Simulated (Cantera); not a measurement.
An adiabatic, constant-pressure homogeneous reactor starts with C₂H₄ : O₂ : N₂ = 1 : 3.06 : 11.5 (molar parts), at 1348 K and 4.93 atm. Integrator tolerance rtol = 1e-08.

Cantera simulation using GRI-Mech 3.0 (53 species, 325 reactions); the numbers are that mechanism's predictions, not measurements. GRI-Mech 3.0 was tuned for natural gas; its chemistry of ethylene as a main component is partial and can be far from experiment.

What does this change do: pressure from 4.93 atm to 0.730 atm?


```json
[
 {"quantity": "time of steepest temperature rise", "before": "34.0 µs", "after": "98.3 µs"},
 {"quantity": "temperature at 6.00 s", "before": "2870 K", "after": "2733 K"},
 {"quantity": "equilibrium temperature", "before": "2870 K", "after": "2733 K"},
 {"quantity": "x(C₂H₄) at 6.00 s", "before": "<1e-12 (gas-phase equilibrium <1e-12)", "after": "<1e-12 (gas-phase equilibrium <1e-12)"},
 {"quantity": "x(O₂) at 6.00 s", "before": "0.0210 (gas-phase equilibrium 0.0210)", "after": "0.0256 (gas-phase equilibrium 0.0256)"},
 {"quantity": "x(NO) at 6.00 s", "before": "0.0121 (gas-phase equilibrium 0.0121)", "after": "0.0110 (gas-phase equilibrium 0.0110)"},
 {"quantity": "x(N₂O) at 6.00 s", "before": "1.44e-6 (gas-phase equilibrium 1.44e-6)", "after": "4.99e-7 (gas-phase equilibrium 4.99e-7)"},
 {"quantity": "x(C₂H₂) at 6.00 s", "before": "<1e-12 (gas-phase equilibrium <1e-12)", "after": "<1e-12 (gas-phase equilibrium <1e-12)"},
 {"quantity": "x(HCO) at 6.00 s", "before": "9.41e-8 (gas-phase equilibrium 9.41e-8)", "after": "3.49e-8 (gas-phase equilibrium 3.49e-8)"}
]
```

What does this change do: initial temperature 1348 to 1023 K?


```
quantity                                                            before                                    after
---------------------------------  ---------------------------------------  ---------------------------------------
time of steepest temperature rise                                  34.0 µs                                  79.7 ms
temperature at 6.00 s                                               2870 K                                   2735 K
equilibrium temperature                                             2870 K                                   2735 K
x(C₂H₄) at 6.00 s                    <1e-12 (gas-phase equilibrium <1e-12)    <1e-12 (gas-phase equilibrium <1e-12)
x(O₂) at 6.00 s                      0.0210 (gas-phase equilibrium 0.0210)    0.0169 (gas-phase equilibrium 0.0169)
x(NO) at 6.00 s                      0.0121 (gas-phase equilibrium 0.0121)  0.00909 (gas-phase equilibrium 0.00909)
x(N₂O) at 6.00 s                   1.44e-6 (gas-phase equilibrium 1.44e-6)  1.08e-6 (gas-phase equilibrium 1.08e-6)
x(C₂H₂) at 6.00 s                    <1e-12 (gas-phase equilibrium <1e-12)    <1e-12 (gas-phase equilibrium <1e-12)
x(HCO) at 6.00 s                   9.41e-8 (gas-phase equilibrium 9.41e-8)  4.32e-8 (gas-phase equilibrium 4.32e-8)
```

What does this change do: C2H4 1 to 1.4 parts?


| quantity | before | after |
|---|---|---|
| time of steepest temperature rise | 34.0 µs | 34.4 µs |
| temperature at 6.00 s | 2870 K | 2920 K |
| equilibrium temperature | 2870 K | 2920 K |
| x(C₂H₄) at 6.00 s | <1e-12 (gas-phase equilibrium <1e-12) | <1e-12 (gas-phase equilibrium <1e-12) |
| x(O₂) at 6.00 s | 0.0210 (gas-phase equilibrium 0.0210) | 0.00272 (gas-phase equilibrium 0.00272) |
| x(NO) at 6.00 s | 0.0121 (gas-phase equilibrium 0.0121) | 0.00451 (gas-phase equilibrium 0.00451) |
| x(N₂O) at 6.00 s | 1.44e-6 (gas-phase equilibrium 1.44e-6) | 5.20e-7 (gas-phase equilibrium 5.20e-7) |
| x(C₂H₂) at 6.00 s | <1e-12 (gas-phase equilibrium <1e-12) | <1e-12 (gas-phase equilibrium <1e-12) |
| x(HCO) at 6.00 s | 9.41e-8 (gas-phase equilibrium 9.41e-8) | 4.63e-7 (gas-phase equilibrium 4.63e-7) |
